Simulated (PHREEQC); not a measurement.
PHREEQC input (Pitzer model, pitzer.dat):

```
SOLUTION 1
  temp 20
  units mol/kgw
  pH 7 charge
  S(6) 0.0025
  Mg 0.0465
  Cl 0.099
  Ca 0.0055
END
```

Output:

```
Initial solution 1.

-----------------------------Solution composition------------------------------

	Elements           Molality       Moles

	Ca                5.500e-03   5.500e-03
	Cl                9.900e-02   9.900e-02
	Mg                4.650e-02   4.650e-02
	S(6)              2.500e-03   2.500e-03

----------------------------Description of solution----------------------------

                                       pH  =   6.822      Charge balance
                                       pe  =   4.000
    Specific Conductance (µS/cm,  20°C)  = 8858
                        Density (g/cm³)  =   1.00251
                               Volume (L)  =   1.00258
                        Activity of water  =   0.998
                 Ionic strength (mol/kgw)  =   1.585e-01
                       Mass of water (kg)  =   1.000e+00
                 Total alkalinity (eq/kg)  =   6.994e-17
                       Temperature (°C)  =  20.00
                  Electrical balance (eq)  =  -7.116e-12
 Percent error, 100*(Cat-|An|)/(Cat+|An|)  =  -0.00
                               Iterations  =   7
                         Gamma iterations  =   3
                      Osmotic coefficient  =   0.85915
                         Density of water  =   0.99820
                                  Total H  = 1.110124e+02
                                  Total O  = 5.551622e+01

----------------------------Distribution of species----------------------------

                                                    MacInnes  MacInnes
                                MacInnes       Log       Log       Log    mole V
   Species          Molality    Activity  Molality  Activity     Gamma  cm³/mol

   H+              1.908e-07   1.506e-07    -6.719    -6.822    -0.103      0.00
   OH-             7.208e-08   4.534e-08    -7.142    -7.344    -0.201     -3.83
   H2O             5.551e+01   9.976e-01     1.744    -0.001     0.000     18.05
Ca            5.500e-03
   Ca+2            5.500e-03   1.894e-03    -2.260    -2.723    -0.463    -17.39
Cl            9.900e-02
   Cl-             9.900e-02   7.274e-02    -1.004    -1.138    -0.134     18.23
Mg            4.650e-02
   Mg+2            4.650e-02   1.664e-02    -1.333    -1.779    -0.446    -20.84
   MgOH+           1.263e-07   1.098e-07    -6.899    -6.959    -0.061     (0)
S(6)          2.500e-03
   SO4-2           2.500e-03   4.544e-04    -2.602    -3.343    -0.740     15.60
   HSO4-           7.568e-09   5.682e-09    -8.121    -8.246    -0.125     40.23

------------------------------Saturation indices-------------------------------

  Phase               SI** log IAP   log K(293 K,   1 atm)

  Bischofite       -8.72     -4.06    4.65  MgCl2:6H2O
  Brucite          -5.53    -16.47  -10.94  Mg(OH)2
  Epsomite         -3.24     -5.13   -1.89  MgSO4:7H2O
  Gypsum           -1.47     -6.07   -4.60  CaSO4:2H2O
  H2O(g)           -1.63     -0.00    1.63  H2O
  Hexahydrite      -3.57     -5.13   -1.55  MgSO4:6H2O
  Kieserite        -4.94     -5.12   -0.18  MgSO4:H2O
  Leonhardite      -4.24     -5.13   -0.89  MgSO4:4H2O
  MgCl2_2H2O      -19.04     -4.06   14.98  MgCl2:2H2O
  MgCl2_4H2O      -11.14     -4.06    7.08  MgCl2:4H2O
  Pentahydrite     -3.84     -5.13   -1.28  MgSO4:5H2O
  Portlandite     -12.22    -17.41   -5.19  Ca(OH)2

**For a gas, SI = log10(fugacity). Fugacity = pressure * phi / 1 atm.
  For ideal gases, phi = 1.
```

No solid was allowed to form. Rows of some solids may be left out of the saturation table. The pe isn't typed and stays at its default of 4, so the indices of metals, sulfur and redox gases mean little.
